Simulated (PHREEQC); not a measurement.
Part of a PHREEQC output (Pitzer model, pitzer.dat) (species under 1e-09 mol/kgw left out):

```
Initial solution 1.

-----------------------------Solution composition------------------------------

	Elements           Molality       Moles

	C(4)              3.600e-05   3.600e-05
	Cl                2.400e-01   2.400e-01
	Mg                1.200e-01   1.200e-01

----------------------------Description of solution----------------------------

                                       pH  =   5.334      Charge balance
                                       pe  =   4.000
    Specific Conductance (µS/cm,  75°C)  = 46657
                        Density (g/cm³)  =   0.98430
                               Volume (L)  =   1.02756
                        Activity of water  =   0.995
                 Ionic strength (mol/kgw)  =   3.600e-01
                       Mass of water (kg)  =   1.000e+00
                 Total alkalinity (eq/kg)  =   9.996e-17
                       Total CO2 (mol/kg)  =   3.600e-05
                       Temperature (°C)  =  75.00
                  Electrical balance (eq)  =  -1.158e-12
 Percent error, 100*(Cat-|An|)/(Cat+|An|)  =  -0.00
                               Iterations  =  14
                         Gamma iterations  =   4
                      Osmotic coefficient  =   0.84329
                         Density of water  =   0.97484
                                  Total H  = 1.110124e+02
                                  Total O  = 5.550630e+01

----------------------------Distribution of species----------------------------

                                                    MacInnes  MacInnes
                                MacInnes       Log       Log       Log    mole V
   Species          Molality    Activity  Molality  Activity     Gamma  cm³/mol

   H+              6.349e-06   4.632e-06    -5.197    -5.334    -0.137      0.00
   OH-             9.228e-08   4.406e-08    -7.035    -7.356    -0.321     -3.17
   H2O             5.551e+01   9.945e-01     1.744    -0.002     0.000     18.48
C(4)          3.600e-05
   CO2             3.024e-05   3.152e-05    -4.519    -4.501     0.018     37.08
   HCO3-           5.759e-06   3.302e-06    -5.240    -5.481    -0.242     26.90
   MgCO3           2.825e-09   2.825e-09    -8.549    -8.549     0.000    -17.09
Cl            2.400e-01
   Cl-             2.400e-01   1.579e-01    -0.620    -0.802    -0.182     18.38
Mg            1.200e-01
   Mg+2            1.200e-01   2.990e-02    -0.921    -1.524    -0.604    -22.22
   MgOH+           4.906e-07   4.184e-07    -6.309    -6.378    -0.069     (0)
   MgCO3           2.825e-09   2.825e-09    -8.549    -8.549     0.000    -17.09

------------------------------Saturation indices-------------------------------

  Phase               SI** log IAP   log K(348 K,   1 atm)

  Bischofite       -7.12     -3.14    3.98  MgCl2:6H2O
  Brucite          -5.87    -16.24  -10.37  Mg(OH)2
  CO2(g)           -2.63     -4.50   -1.87  CO2
  H2O(g)           -0.43     -0.00    0.42  H2O
  Magnesite        -3.82    -11.81   -7.99  MgCO3
  MgCl2_2H2O      -14.12     -3.13   10.99  MgCl2:2H2O
  MgCl2_4H2O       -9.11     -3.14    5.97  MgCl2:4H2O

**For a gas, SI = log10(fugacity). Fugacity = pressure * phi / 1 atm.
  For ideal gases, phi = 1.
```

**Question.** What share of the C does its main species hold, and what mean charge does dissolved C carry?

**Answer.** CO2 holds 84 % of the C; over all its species the charge per C is -0.16.

No solid was allowed to form. Constants without temperature data keep their 25 °C values here. Rows of some solids may be left out of the saturation table. The pe isn't typed and stays at its default of 4, so the indices of metals, sulfur and redox gases mean little. Solids whose constants lack an enthalpy keep their 25 °C log K in the table.
